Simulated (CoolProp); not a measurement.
CF3OCH3 (HFE-143m) along the isobar 3.93 MPa: fugacity coefficient from the reference equation and from simpler models built on Tc = 377.9 K, pc = 3.645 MPa, ω = 0.289; each cubic takes its own stable root.

Model: reference Helmholtz-energy equation of state, Akasaka 2012, in CoolProp.

```
T (K)          phase  reference  van der Waals  Redlich-Kwong  Soave-Redlich-Kwong  Peng-Robinson
-----  -------------  ---------  -------------  -------------  -------------------  -------------
342.6         liquid     0.3672         0.5094         0.4297               0.3903         0.3756
347.7         liquid     0.3997         0.5318         0.4591               0.4242         0.4083
352.9         liquid     0.4339         0.5546         0.4892               0.4597         0.4424
358.1         liquid     0.4689         0.5773         0.5194               0.4956         0.4771
363.2         liquid     0.5039         0.5993         0.5488               0.5311         0.5114
368.4         liquid     0.5400         0.6213         0.5784               0.5671         0.5462
373.5         liquid     0.5752         0.6423         0.6066               0.6015         0.5795
378.7  supercritical     0.6103         0.6628         0.6338               0.6346         0.6116
383.9  supercritical     0.6395         0.6818         0.6572               0.6616         0.6377
389    supercritical     0.6594         0.6963         0.6739               0.6805         0.6563
394.2  supercritical     0.6769         0.7086         0.6886               0.6974         0.6728
399.4  supercritical     0.6928         0.7195         0.7018               0.7127         0.6878
404.5  supercritical     0.7072         0.7295         0.7138               0.7265         0.7015
409.7  supercritical     0.7208         0.7390         0.7252               0.7397         0.7146
414.8  supercritical     0.7333         0.7477         0.7358               0.7518         0.7266
420    supercritical     0.7453         0.7561         0.7459               0.7634         0.7382
```
